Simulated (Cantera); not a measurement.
A freely propagating, adiabatic, planar premixed flame of 4.55 % C2H4, 24.1 % O2, 71.4 % N2, equivalence ratio 0.57, unburnt at 548 K and 110000 Pa; mixture-averaged transport, grid criteria slope 0.08 and curve 0.16, no radiation.

Model: GRI-Mech 3.0 (53 species, 325 reactions), integrated in Cantera. GRI-Mech 3.0 was tuned for natural gas; its chemistry of ethylene as a main component is partial and can be far from experiment. Burning velocities carry a grid error of a few per cent, more on coarse grids.

x: mole fraction of selected species; z is measured from the peak of heat release.

```
z (mm)   T (K)  u (m/s)      x C2H4        x O2     x CH2CO         x O       x HCO        x CO
-------  -----  -------  ----------  ----------  ----------  ----------  ----------  ----------
-0.761     548     1.52      0.0454       0.241       <1e-8       <1e-8       <1e-8     2.44e-6
-0.508     549     1.52      0.0454       0.241  (withheld)       <1e-8       <1e-8  (withheld)
-0.381     550     1.52      0.0454       0.240     4.12e-7       <1e-8       <1e-8     8.84e-5
-0.254     568     1.57      0.0450       0.239     7.07e-6     2.05e-8       <1e-8    0.000779
-0.127     766     2.14      0.0390       0.223    0.000241     4.59e-6     1.08e-6     0.00990
-0.0635   1105     3.13      0.0247       0.193     0.00121    0.000105     2.09e-5      0.0280
0         1468     4.20     0.00734       0.156     0.00196     0.00112     6.37e-5      0.0484
0.0635    1653     4.74  (withheld)  (withheld)  (withheld)  (withheld)  (withheld)  (withheld)
0.127     1717     4.91     2.91e-5       0.122    0.000110     0.00734     2.97e-6      0.0459
0.254     1789     5.09     4.24e-8       0.114     1.38e-6     0.00917     5.54e-8      0.0319
0.508     1885     5.32       <1e-8       0.108       <1e-8     0.00862     1.50e-8      0.0184
1.02      1985     5.56       <1e-8       0.105       <1e-8     0.00606       <1e-8      0.0108
2.03      2064     5.75       <1e-8       0.104       <1e-8     0.00333       <1e-8     0.00632
```

Some entries are withheld; supply them.


- -0.508, x CH2CO: 7.87e-8
- -0.508, x CO: 2.25e-5
- 0.0635, x C2H4: 0.000713
- 0.0635, x O2: 0.133
- 0.0635, x CH2CO: 0.000737
- 0.0635, x O: 0.00432
- 0.0635, x HCO: 2.74e-5
- 0.0635, x CO: 0.0529
